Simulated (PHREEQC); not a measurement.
0.087 g of hydrous ferric oxide (600 m²/g; 0.2 weak and 0.005 strong sites per Fe, Dzombak-Morel constants, diffuse double layer) in 1 kg of water with 0.3 mol/kgw of an inert sodium salt and 0.013 mmol/kgw ZnCl2 and 0.066 mmol/kgw MnCl2, at 25 °C; the pH is set by adding NaOH or the inert anion's acid. The system is closed to oxygen. CO2 from the air is kept out. No solid was allowed to form.

Base run: PHREEQC, ion-association model, wateq4f.dat. Each further column changes one thing. The table gives Zn sorbed (%).

```json
[
 {"pH": "3", "base": "0.0", "no electrostatic term (-no_edl)": "0.0", "background salt from 0.3 to 0.03 mol/kgw": "0.0", "oxide from 0.087 to 0.43 g/kgw": "0.0", "9.7e-05 mol/kgw CuCl2 added": "0.0"},
 {"pH": "4.5", "base": "0.1", "no electrostatic term (-no_edl)": "0.1", "background salt from 0.3 to 0.03 mol/kgw": "0.1", "oxide from 0.087 to 0.43 g/kgw": "(withheld)", "9.7e-05 mol/kgw CuCl2 added": "0.0"},
 {"pH": "5.5", "base": "3.7", "no electrostatic term (-no_edl)": "5.7", "background salt from 0.3 to 0.03 mol/kgw": "(withheld)", "oxide from 0.087 to 0.43 g/kgw": "15.9", "9.7e-05 mol/kgw CuCl2 added": "0.2"},
 {"pH": "7", "base": "53.6", "no electrostatic term (-no_edl)": "72.6", "background salt from 0.3 to 0.03 mol/kgw": "56.4", "oxide from 0.087 to 0.43 g/kgw": "91.1", "9.7e-05 mol/kgw CuCl2 added": "11.0"},
 {"pH": "8.5", "base": "97.6", "no electrostatic term (-no_edl)": "(withheld)", "background salt from 0.3 to 0.03 mol/kgw": "97.6", "oxide from 0.087 to 0.43 g/kgw": "99.9", "9.7e-05 mol/kgw CuCl2 added": "81.4"},
 {"pH": "9.5", "base": "94.9", "no electrostatic term (-no_edl)": "88.3", "background salt from 0.3 to 0.03 mol/kgw": "95.4", "oxide from 0.087 to 0.43 g/kgw": "99.9", "9.7e-05 mol/kgw CuCl2 added": "72.6"},
 {"pH": "11", "base": "38.1", "no electrostatic term (-no_edl)": "0.8", "background salt from 0.3 to 0.03 mol/kgw": "76.8", "oxide from 0.087 to 0.43 g/kgw": "(withheld)", "9.7e-05 mol/kgw CuCl2 added": "22.9"}
]
```

**Question.** Fill in the missing entries.

**Answer.** 
- 4.5, oxide from 0.087 to 0.43 g/kgw: 0.3
- 5.5, background salt from 0.3 to 0.03 mol/kgw: 3.9
- 8.5, no electrostatic term (-no_edl): 98.5
- 11, oxide from 0.087 to 0.43 g/kgw: 99.0

In at least one series the solution becomes supersaturated in solids that the run did not let form, among them Zincite(c). The oxide is taken as insoluble; below pH 4 it would dissolve. The database's constant for dissolved Cu(OH)2 is higher than later reviews accept.
